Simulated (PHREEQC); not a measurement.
Part of a PHREEQC output (ion-association model, phreeqc.dat) (species under 1e-09 mol/kgw left out):

```
Initial solution 1.

-----------------------------Solution composition------------------------------

	Elements           Molality       Moles

	Br                1.977e-04   1.977e-04
	Ca                4.042e-03   4.042e-03
	Cl                1.963e-02   1.963e-02
	Cu(2)             3.541e-05   3.541e-05
	Fe(3)             4.906e-03   4.906e-03
	K                 2.417e-03   2.417e-03
	Mg                4.401e-03   4.401e-03
	Na                3.497e-02   3.497e-02
	O(0)              2.063e-04   2.063e-04
	Pb                5.695e-05   5.695e-05
	S(6)              2.321e-02   2.321e-02
	Si                5.942e-06   5.942e-06

----------------------------Description of solution----------------------------

                                       pH  =   4.080
                                       pe  =   8.900
    Specific Conductance (µS/cm,  20°C)  = 4804
                        Density (g/cm³)  =   1.00216
                               Volume (L)  =   1.00234
                        Activity of water  =   0.999
                 Ionic strength (mol/kgw)  =   8.696e-02
                       Mass of water (kg)  =   1.000e+00
                 Total alkalinity (eq/kg)  =  -3.759e-03
                       Temperature (°C)  =  20.00
                  Electrical balance (eq)  =  -3.132e-03
 Percent error, 100*(Cat-|An|)/(Cat+|An|)  =  -2.80
                               Iterations  =   8
                                  Total H  = 1.110188e+02
                                  Total O  = 5.560552e+01

---------------------------------Redox couples---------------------------------

	Redox couple             pe  Eh (volts)

	O(-2)/O(0)          16.8671      0.9811

----------------------------Distribution of species----------------------------

                                               Log       Log       Log    mole V
   Species          Molality    Activity  Molality  Activity     Gamma  cm³/mol

   H+              9.995e-05   8.318e-05    -4.000    -4.080    -0.080      0.00
   H2O             5.551e+01   9.985e-01     1.744    -0.001     0.000     18.05
Br            1.977e-04
   Br-             1.977e-04   1.515e-04    -3.704    -3.820    -0.116     24.54
   PbBr+           7.807e-08   6.173e-08    -7.107    -7.209    -0.102     (0)
Ca            4.042e-03
   Ca+2            2.713e-03   1.111e-03    -2.567    -2.954    -0.388    -17.57
   CaSO4           1.328e-03   1.355e-03    -2.877    -2.868     0.009      7.30
   CaHSO4+         8.747e-07   6.917e-07    -6.058    -6.160    -0.102     (0)
Cl            1.963e-02
   Cl-             1.962e-02   1.527e-02    -1.707    -1.816    -0.109     18.14
   FeCl+2          5.979e-06   2.368e-06    -5.223    -5.626    -0.402     (0)
   PbCl+           5.096e-06   4.029e-06    -5.293    -5.395    -0.102      7.89
   CuCl+           3.819e-07   2.981e-07    -6.418    -6.526    -0.108      2.29
   FeCl2+          2.392e-07   1.898e-07    -6.621    -6.722    -0.101     (0)
   PbCl2           1.051e-07   1.072e-07    -6.978    -6.970     0.009     34.54
   CuCl2           2.268e-09   2.314e-09    -8.644    -8.636     0.009     24.79
   PbCl3-          1.593e-09   1.260e-09    -8.798    -8.900    -0.102     65.53
Cu(2)         3.541e-05
   Cu+2            2.220e-05   9.307e-06    -4.654    -5.031    -0.378    -25.97
   CuSO4           1.282e-05   1.308e-05    -4.892    -4.883     0.009     12.42
   CuCl+           3.819e-07   2.981e-07    -6.418    -6.526    -0.108      2.29
   CuCl2           2.268e-09   2.314e-09    -8.644    -8.636     0.009     24.79
   CuOH+           1.431e-09   1.117e-09    -8.844    -8.952    -0.108     (0)
Fe(3)         4.906e-03
   Fe(OH)2+        1.424e-03   1.137e-03    -2.846    -2.944    -0.098     (0)
   FeOH+2          8.755e-04   3.468e-04    -3.058    -3.460    -0.402     (0)
   Fe3(OH)4+5      5.374e-04   1.516e-06    -3.270    -5.819    -2.550     (0)
   FeSO4+          5.313e-04   4.215e-04    -3.275    -3.375    -0.101     (0)
   Fe2(OH)2+4      1.710e-04   3.993e-06    -3.767    -5.399    -1.632     (0)
   Fe(SO4)2-       8.149e-05   6.443e-05    -4.089    -4.191    -0.102     (0)
   Fe+3            3.152e-05   6.035e-06    -4.501    -5.219    -0.718     (0)
   FeCl+2          5.979e-06   2.368e-06    -5.223    -5.626    -0.402     (0)
   Fe(OH)3         1.380e-06   1.408e-06    -5.860    -5.851     0.009     (0)
   FeHSO4+2        2.415e-07   9.441e-08    -6.617    -7.025    -0.408     (0)
   FeCl2+          2.392e-07   1.898e-07    -6.621    -6.722    -0.101     (0)
K             2.417e-03
   K+              2.314e-03   1.795e-03    -2.636    -2.746    -0.110      9.05
   KSO4-           1.031e-04   8.228e-05    -3.987    -4.085    -0.098     34.20
Mg            4.401e-03
   Mg+2            2.734e-03   1.160e-03    -2.563    -2.935    -0.372    -21.01
   MgSO4           1.667e-03   1.701e-03    -2.778    -2.769     0.009      5.63
Na            3.497e-02
   Na+             3.381e-02   2.686e-02    -1.471    -1.571    -0.100     -1.39
   NaSO4-          1.165e-03   9.293e-04    -2.934    -3.032    -0.098     16.20
O(0)          2.063e-04
   O2              1.031e-04   1.052e-04    -3.987    -3.978     0.009     29.98
Pb            5.695e-05
   PbSO4           2.955e-05   3.014e-05    -4.529    -4.521     0.009     (0)
   Pb+2            1.924e-05   7.520e-06    -4.716    -5.124    -0.408    -14.86
   PbCl+           5.096e-06   4.029e-06    -5.293    -5.395    -0.102      7.89
   Pb(SO4)2-2      2.885e-06   1.128e-06    -5.540    -5.948    -0.408     (0)
   PbCl2           1.051e-07   1.072e-07    -6.978    -6.970     0.009     34.54
   PbBr+           7.807e-08   6.173e-08    -7.107    -7.209    -0.102     (0)
   PbOH+           2.226e-09   1.760e-09    -8.652    -8.754    -0.102     (0)
   PbCl3-          1.593e-09   1.260e-09    -8.798    -8.900    -0.102     65.53
S(6)          2.321e-02
   SO4-2           1.814e-02   7.128e-03    -1.741    -2.147    -0.406     14.75
   MgSO4           1.667e-03   1.701e-03    -2.778    -2.769     0.009      5.63
   CaSO4           1.328e-03   1.355e-03    -2.877    -2.868     0.009      7.30
   NaSO4-          1.165e-03   9.293e-04    -2.934    -3.032    -0.098     16.20
   FeSO4+          5.313e-04   4.215e-04    -3.275    -3.375    -0.101     (0)
   KSO4-           1.031e-04   8.228e-05    -3.987    -4.085    -0.098     34.20
   Fe(SO4)2-       8.149e-05   6.443e-05    -4.089    -4.191    -0.102     (0)
   HSO4-           6.551e-05   5.180e-05    -4.184    -4.286    -0.102     40.14
   PbSO4           2.955e-05   3.014e-05    -4.529    -4.521     0.009     (0)
   CuSO4           1.282e-05   1.308e-05    -4.892    -4.883     0.009     12.42
   Pb(SO4)2-2      2.885e-06   1.128e-06    -5.540    -5.948    -0.408     (0)
   CaHSO4+         8.747e-07   6.917e-07    -6.058    -6.160    -0.102     (0)
   FeHSO4+2        2.415e-07   9.441e-08    -6.617    -7.025    -0.408     (0)
Si            5.942e-06
   H4SiO4          5.942e-06   6.062e-06    -5.226    -5.217     0.009     52.53

------------------------------Saturation indices-------------------------------

  Phase               SI** log IAP   log K(293 K,   1 atm)

  Anglesite         0.55     -7.27   -7.82  PbSO4
  Chalcedony       -1.61     -5.22   -3.61  SiO2
  Chrysotile      -27.59      5.24   32.83  Mg3Si2O5(OH)4
  Fe(OH)3(a)        2.13      7.02    4.89  Fe(OH)3
  Goethite          7.84      7.02   -0.82  FeOOH
  Gypsum           -0.52     -5.10   -4.58  CaSO4:2H2O
  H2(g)           -26.00    -29.09   -3.09  H2
  H2O(g)           -1.63     -0.00    1.63  H2O
  Halite           -4.95     -3.39    1.57  NaCl
  Hematite         17.66     14.04   -3.62  Fe2O3
  Jarosite-K       10.60      1.78   -8.82  KFe3(SO4)2(OH)6
  O2(g)            -1.12     -3.98   -2.85  O2
  Pb(OH)2          -5.29      3.03    8.32  Pb(OH)2
  Quartz           -1.16     -5.22   -4.06  SiO2
  Sepiolite       -21.10     -5.20   15.89  Mg2Si3O7.5OH:3H2O
  Sepiolite(d)    -23.86     -5.20   18.66  Mg2Si3O7.5OH:3H2O
  SiO2(a)          -2.46     -5.22   -2.75  SiO2
  Sylvite          -5.44     -4.56    0.87  KCl
  Talc            -27.17     -5.19   21.98  Mg3Si4O10(OH)2

**For a gas, SI = log10(fugacity). Fugacity = pressure * phi / 1 atm.
  For ideal gases, phi = 1.
```

What share of the Mg does its main species hold, and what mean charge does dissolved Mg carry?

Mg+2 holds 62 % of the Mg; over all its species the charge per Mg is 1.24.

This is a speciation only: nothing precipitates in the calculation. Examples of supersaturated solids here: Jarosite-K, Fe(OH)3(a). Others may be too. Rows of some solids may be left out of the saturation table. The printed conductance leaves out ions that have no diffusion coefficient in the database.
